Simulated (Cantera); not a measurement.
Cantera run:

```python
import numpy as np
import cantera as ct

gas_names = """
    C CCL CCL2 CCL3 CCL4 CH CHCL CHCL3 CH2 CH2CL2 CH3 CH3CL CH4 C2 C2CL2 C2CL4 C2CL6 C2H C2HCL
    C2H2,acetylene C2H2,vinylidene C2H3,vinyl C2H4 C2H5 C2H6 C3 C3H3,propargyl C3H4,allene C3H4,propyne
    C3H4,cyclo- C3H5,allyl C3H6,propylene C3H6,cyclo- C3H7,n-propyl C3H7,i-propyl C3H8 C4 C4H2
    C4H4,1,3-cyclo- C4H6,butadiene C4H6,2-butyne C4H6,cyclo- C4H8,1-butene C4H8,cis2-buten
    C4H8,tr2-butene C4H8,isobutene C4H8,cyclo- C4H9,n-butyl C4H9,i-butyl C4H9,s-butyl C4H9,t-butyl
    C4H10,isobutane C4H10,n-butane C5 C5H6,1,3cyclo- C5H8,cyclo- C5H10,1-pentene C5H10,cyclo-
    C5H11,pentyl C5H11,t-pentyl C5H12,n-pentane C5H12,i-pentane CH3C(CH3)2CH3 C6H2 C6H5,phenyl C6H6
    C6H10,cyclo- C6H12,1-hexene C6H12,cyclo- C6H13,n-hexyl C7H7,benzyl C7H8 C7H14,1-heptene
    C7H15,n-heptyl C7H16,n-heptane C8H8,styrene C8H10,ethylbenz C8H16,1-octene C8H17,n-octyl
    C8H18,isooctane C8H18,n-octane C9H19,n-nonyl C10H8,naphthale C10H21,n-decyl C12H9,o-bipheny
    C12H10,bipheny CL CL2 H HCL H2 Si SiC SiC2 SiC4H12 SiCL SiCL2 SiCL3 SiCL4 SiH SiHCL3 SiH2 SiH2CL2
    SiH3 SiH3CL SiH4 Si2 Si2C Si3
""".split()
cond_names = """
    C(gr) C6H6(L) C7H8(L) C8H18(L),n-octa Si(cr) Si(L) SiC(b)
""".split()


def load(file, names, dense=False):
    # The tables refer to 1 bar. Condensed volumes are neglected.
    table = {s.name: s for s in ct.Species.list_from_file(file)}
    out = []
    for n in names:
        d = dict(table[n].input_data)
        d["thermo"] = dict(d["thermo"], **{"reference-pressure": 1e5})
        if dense:
            d["equation-of-state"] = {"model": "constant-volume", "density": "1e6 g/cm^3"}
        out.append(ct.Species.from_dict(d))
    return out


gas = ct.Solution(thermo="ideal-gas", species=load("nasa_gas.yaml", gas_names))
cond = {s.name: ct.Solution(thermo="fixed-stoichiometry", species=[s], name=s.name)
        for s in load("nasa_condensed.yaml", cond_names, dense=True)}
atoms = {
    'SiCl4': {'Si': 1, 'CL': 4},
    'C2H2': {'C': 2, 'H': 2},
    'H2': {'H': 2},
}
top_T = {'C(gr)': 4500, 'SiC(b)': 3050}  # K; cautious upper limits of use, not melting points


def equilibrate(T, P, feed):
    n = {}
    for name, mol in feed.items():
        for a, k in atoms[name].items():
            n[a] = n.get(a, 0.0) + k * mol
    gas.TPX = T, P, n
    mass = sum(n.values()) * gas.mean_molecular_weight
    gas.equilibrate("TP")
    valid = [c for c in cond.values() if c.min_temp <= T <= top_T.get(c.name, c.max_temp)]
    mix = ct.Mixture([(gas, mass / gas.mean_molecular_weight)] + [(c, 0.0) for c in valid])
    mix.T, mix.P = T, P
    mix.equilibrate("TP", solver="vcs", rtol=1e-11, max_steps=5000)
    return mix


results = []
feed = {'SiCl4': 1, 'C2H2': 0.0075, 'H2': 970}  # mol
T = 1800  # K
P = 3400  # Pa
mix = equilibrate(T, P, feed)
results.append((T, P, feed, dict(zip(mix.species_names, mix.species_moles))))
print(gas.report(threshold=1e-05))
for i in range(1, mix.n_phases):
    print(f"{mix.phase(i).name:16s} {mix.phase_moles(i):12.5e} mol")
```

Output:

```
       temperature   1800 K
          pressure   3400 Pa
           density   0.00049096 kg/m^3
  mean mol. weight   2.1611 kg/kmol
   phase of matter   gas

                          1 kg             1 kmol
                     ---------------   ---------------
          enthalpy        2.1424e+07        4.6299e+07  J
   internal energy        1.4498e+07        3.1333e+07  J
           entropy             98814        2.1355e+05  J/K
    Gibbs function       -1.5644e+08       -3.3809e+08  J
 heat capacity c_p             15493             33482  J/K
 heat capacity c_v             11646             25168  J/K

                      mass frac. Y      mole frac. X     chem. pot. / RT
                     ---------------   ---------------   ---------------
                 H        0.00090293         0.0019358           -11.269
               HCL          0.067466         0.0039992            -41.04
                H2           0.92713           0.99386           -22.538
                Si         0.0012138        9.3403e-05           -5.2702
             SiCL2         0.0022794        4.9765e-05           -64.813
               SiH        0.00026368        1.9587e-05           -16.539
              SiH2        0.00041434        2.9747e-05           -27.808
     [ +102 minor]        0.00033428        1.4505e-05

C(gr)             0.00000e+00 mol
Si(L)             7.90117e-01 mol
SiC(b)            1.32066e-02 mol
```

Equilibrium computed with Cantera from the NASA thermochemical tables; the gas is ideal and each condensed phase is pure. Mutual solubility and eutectic melting of coexisting phases are not modelled. Gases not in the tables: Si2H6 and higher silanes.
